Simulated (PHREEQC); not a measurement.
Make-up at 25 °C: 0.016 mol HF, 0.11 mol H2SiF6 and 7.1e-05 mol HNO3 per kg of water. Closed to the air; pH follows from the charge balance.

The numbers come from PHREEQC with the ion-association model, wateq4f.dat.

Question: Give the saturation index SI = log(IAP/K) of SiO2(a) (SiO2), Quartz (SiO2), Chalcedony (SiO2), before anything precipitates. Which could form?

Answer: SiO2(a) -0.90; Quartz +0.36; Chalcedony -0.06. Supersaturated: Quartz. (pH 0.77.)

SiF6-2 is the database's only silicon fluoride.

A positive SI says that a solid can form, not how fast.
